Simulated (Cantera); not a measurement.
Input (Python, Cantera) and output of one run.

```python
import numpy as np
import cantera as ct

gas_names = """
    C CCL CCLF3 CCL2 CCL2F2 CCL3 CCL3F CCL4 CF CF2 CF3 CF4 CH CHCL CHCLF2 CHCL2F CHCL3 CHF3 CH2 CH2CLF
    CH2CL2 CH2F2 CH3 CH3CL CH3F CH4 C2 C2CL2 C2CL4 C2CL6 C2F2 C2F4 C2H C2HCL C2HF C2H2,acetylene
    C2H2,vinylidene C2H3,vinyl C2H4 C2H5 C2H6 C3 C3H3,propargyl C3H4,allene C3H4,propyne C3H4,cyclo-
    C3H5,allyl C3H6,propylene C3H6,cyclo- C3H7,n-propyl C3H7,i-propyl C3H8 C4 C4H2 C4H4,1,3-cyclo-
    C4H6,butadiene C4H6,2-butyne C4H6,cyclo- C4H8,1-butene C4H8,cis2-buten C4H8,tr2-butene
    C4H8,isobutene C4H8,cyclo- C4H9,n-butyl C4H9,i-butyl C4H9,s-butyl C4H9,t-butyl C4H10,isobutane
    C4H10,n-butane C5 C5H6,1,3cyclo- C5H8,cyclo- C5H10,1-pentene C5H10,cyclo- C5H11,pentyl
    C5H11,t-pentyl C5H12,n-pentane C5H12,i-pentane CH3C(CH3)2CH3 C6H2 C6H5,phenyl C6H6 C6H10,cyclo-
    C6H12,1-hexene C6H12,cyclo- C6H13,n-hexyl C7H7,benzyl C7H8 C7H14,1-heptene C7H15,n-heptyl
    C7H16,n-heptane C8H8,styrene C8H10,ethylbenz C8H16,1-octene C8H17,n-octyl C8H18,isooctane
    C8H18,n-octane C9H19,n-nonyl C10H8,naphthale C10H21,n-decyl C12H9,o-bipheny C12H10,bipheny CL CLF
    CLF3 CL2 F F2 H HCL HF H2 H2F2 H3F3 H4F4 H5F5 H6F6 H7F7
""".split()
cond_names = """
    C(gr) C6H6(L) C7H8(L) C8H18(L),n-octa
""".split()


def load(file, names, dense=False):
    # The tables refer to 1 bar. Condensed volumes are neglected.
    table = {s.name: s for s in ct.Species.list_from_file(file)}
    out = []
    for n in names:
        d = dict(table[n].input_data)
        d["thermo"] = dict(d["thermo"], **{"reference-pressure": 1e5})
        if dense:
            d["equation-of-state"] = {"model": "constant-volume", "density": "1e6 g/cm^3"}
        out.append(ct.Species.from_dict(d))
    return out


gas = ct.Solution(thermo="ideal-gas", species=load("nasa_gas.yaml", gas_names))
cond = {s.name: ct.Solution(thermo="fixed-stoichiometry", species=[s], name=s.name)
        for s in load("nasa_condensed.yaml", cond_names, dense=True)}
atoms = {
    'C2F6': {'C': 2, 'F': 6},
    'HCl': {'H': 1, 'CL': 1},
}
top_T = {'C(gr)': 4500}  # K; cautious upper limits of use, not melting points


def equilibrate(T, P, feed):
    n = {}
    for name, mol in feed.items():
        for a, k in atoms[name].items():
            n[a] = n.get(a, 0.0) + k * mol
    gas.TPX = T, P, n
    mass = sum(n.values()) * gas.mean_molecular_weight
    gas.equilibrate("TP")
    valid = [c for c in cond.values() if c.min_temp <= T <= top_T.get(c.name, c.max_temp)]
    mix = ct.Mixture([(gas, mass / gas.mean_molecular_weight)] + [(c, 0.0) for c in valid])
    mix.T, mix.P = T, P
    mix.equilibrate("TP", solver="vcs", rtol=1e-11, max_steps=5000)
    return mix


results = []
feed = {'C2F6': 1, 'HCl': 0.022}  # mol
P = 1333.22  # Pa
for T in [2475, 2575, 2675, 2775, 2875, 2975, 3075, 3175, 3275]:
    mix = equilibrate(T, P, feed)
    results.append((T, P, feed, dict(zip(mix.species_names, mix.species_moles))))

top = {s: max(r[3][s] / sum(r[3][g] for g in gas_names) for r in results) for s in gas_names}
cols = sorted((s for s in top if top[s] > 1e-05), key=lambda s: -top[s])[:8]
seen = [c for c in cond_names if any(r[3].get(c, 0) > 1e-12 for r in results)]
print("log10 of partial pressures in bar; condensed amounts in mol")
print(f"{'T/K':>10s}" + "".join(f"{s[:9]:>10s}" for s in cols + seen))
for T, P, feed, n in results:
    ng = sum(n[g] for g in gas_names)
    print(f"{T:10.4g}" + "".join(f"{np.log10(max(n[s] / ng * P / 1e5, 1e-99)):10.3f}" for s in cols)
          + "".join(f"{n.get(c, 0):10.4g}" for c in seen))
```

It prints:

```
log10 of partial pressures in bar; condensed amounts in mol
       T/K         F       CF2        CF        C3       CF4         C        C2       CF3     C(gr)
      2475    -2.184    -2.235    -3.704    -6.474    -3.307    -6.930    -7.512    -3.896   0.08646
      2575    -2.089    -2.343    -3.478    -5.812    -3.967    -6.344    -6.841    -4.208    0.3402
      2675    -2.025    -2.493    -3.294    -5.201    -4.676    -5.803    -6.222    -4.572    0.6288
      2775    -1.986    -2.672    -3.144    -4.635    -5.413    -5.301    -5.648    -4.968    0.8539
      2875    -1.966    -2.871    -3.020    -4.111    -6.163    -4.834    -5.115    -5.386     0.938
      2975    -1.962    -3.089    -2.922    -3.623    -6.925    -4.399    -4.618    -5.823    0.7639
      3075    -1.979    -3.334    -2.850    -3.167    -7.719    -3.993    -4.154    -6.292    0.0208
      3175    -1.971    -3.646    -2.891    -3.137    -8.496    -3.744    -3.984    -6.791         0
      3275    -1.966    -3.957    -2.943    -3.139    -9.251    -3.520    -3.844    -7.280         0
```

Cantera equilibrium calculation (NASA polynomials, part measured and part estimated; ideal gas, pure solids and liquids). The feed counts by its element totals alone. Gases not in the tables: C2F6 and larger saturated fluorocarbons.
